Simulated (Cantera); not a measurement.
Cantera run:

```python
import numpy as np
import cantera as ct

gas_names = """
    H2O2 H2O
""".split()
cond_names = """
    Hg(cr) Hg(L) HgO(s)
""".split()


def load(file, names, dense=False):
    # The tables refer to 1 bar. Condensed volumes are neglected.
    table = {s.name: s for s in ct.Species.list_from_file(file)}
    out = []
    for n in names:
        d = dict(table[n].input_data)
        d["thermo"] = dict(d["thermo"], **{"reference-pressure": 1e5})
        if dense:
            d["equation-of-state"] = {"model": "constant-volume", "density": "1e6 g/cm^3"}
        out.append(ct.Species.from_dict(d))
    return out


species = {s.name: s for s in load("nasa_gas.yaml", gas_names) + load("nasa_condensed.yaml", cond_names)}
# Each term lists the table entries of one substance; the one whose range holds T is used.
reactions = {
    'Hg + H2O2(g) = H2O(g) + HgO':
        [(-1, ['Hg(cr)', 'Hg(L)']), (-1, ['H2O2']), (1, ['H2O']), (1, ['HgO(s)'])],
}


def pick(names, T):
    return next(species[n] for n in names if species[n].thermo.min_temp <= T <= species[n].thermo.max_temp)


results = []
for label, terms in reactions.items():
    print(label)
    print("     T/K   dH/kJ  dS/(J/K)   dG/kJ   log10 K")
    for T in [575, 600, 625, 650, 675, 700]:
        used = [(nu, pick(names, T)) for nu, names in terms]
        dH = sum(nu * s.thermo.h(T) for nu, s in used) / 1e6
        dS = sum(nu * s.thermo.s(T) for nu, s in used) / 1e3
        dG = dH - T * dS / 1e3
        logK = -dG * 1e6 / (ct.gas_constant * T * np.log(10))
        results.append((label, T, dH, dS, dG, logK, [s.name for _, s in used]))
        print(f"{T:8g} {dH:8.1f} {dS:8.1f} {dG:8.1f} {logK:8.2f}")
```

Result:

```
Hg + H2O2(g) = H2O(g) + HgO
     T/K   dH/kJ  dS/(J/K)   dG/kJ   log10 K
     575   -193.8    -45.7   -167.6    15.22
     600   -193.6    -45.3   -166.4    14.49
     625   -193.3    -44.9   -165.3    13.82
     650   -193.1    -44.5   -164.2    13.19
     675   -192.8    -44.1   -163.1    12.62
     700   -192.6    -43.7   -162.0    12.09
```

Standard-state values (1 bar) from the NASA 1993 polynomials, evaluated with Cantera. Condensed species are held in their standard states even where they would react or evaporate.
